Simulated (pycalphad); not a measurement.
An equivalent pycalphad script:

```python
from pycalphad import Database, equilibrium, calculate, variables as v
import numpy as np
db = Database('COST507.tdb')
comps = ['MG', 'SI', 'CU', 'VA']
phases = ['BCC_A2', 'CU19SI6_ETA', 'CU33SI7_DELTA', 'CU4SI_EPSILON', 'CU56SI11_GAMMA', 'CUMG2', 'CUMGSI_SIGMA', 'CUMGSI_TAU', 'DIAMOND_A4', 'FCC_A1', 'HCP_A3', 'LAVES_C15', 'LIQUID', 'MG2SI']
eq = equilibrium(db, comps, phases, {v.X('SI'): 0.0098, v.X('CU'): 0.0252, v.T: np.arange(1650, 349, -40), v.P: 101325, v.N: 1}, output=['HM', 'SM'])
```

Computed with pycalphad from the COST 507 light-alloy database (1999), at 1 atm. No gas phase is included, though pure Mg would boil below 1650 K. The data set is of 1999 and partly superseded. Phase fractions are per mole of atoms. Kinetics are ignored, which matters at the lower temperatures.

Results at three of the temperatures:

```
T = 1570.00 K, P = 101325 Pa, N = 1 mol of atoms
G = -97839 J/mol, H = 47477 J/mol, S = 92.56 J/(mol K)  (SER reference)
chemical potentials (J/mol): Mg -95615, Si -158104, Cu -159536
phase             fraction      x(Mg)      x(Si)      x(Cu)
LIQUID              1.0000     0.9650     0.0098     0.0252
```

```
T = 1330.00 K, P = 101325 Pa, N = 1 mol of atoms
G = -76286 J/mol, H = 39277 J/mol, S = 86.89 J/(mol K)  (SER reference)
chemical potentials (J/mol): Mg -74258, Si -130966, Cu -132702
phase             fraction      x(Mg)      x(Si)      x(Cu)
LIQUID              1.0000     0.9650     0.0098     0.0252
```

```
T = 1290.00 K, P = 101325 Pa, N = 1 mol of atoms
G = -72831 J/mol, H = 37911 J/mol, S = 85.85 J/(mol K)  (SER reference)
chemical potentials (J/mol): Mg -70836, Si -126552, Cu -128355
phase             fraction      x(Mg)      x(Si)      x(Cu)
LIQUID              1.0000     0.9650     0.0098     0.0252
```

Changes of the phase set, refined by bisection:

| T (K) | phases above | phases below |
|---|---|---|
| 895.8 | liquid | hcp + liquid |
| 880.1 | hcp + liquid | hcp + liquid + MG2SI |
| 751.5 | hcp + liquid + MG2SI | CUMG2 + hcp + MG2SI |

Database names, with the compositions (at.%) that they take in these runs: MG2SI: Mg 67 Si 33; CUMG2: Mg 67 Cu 33.
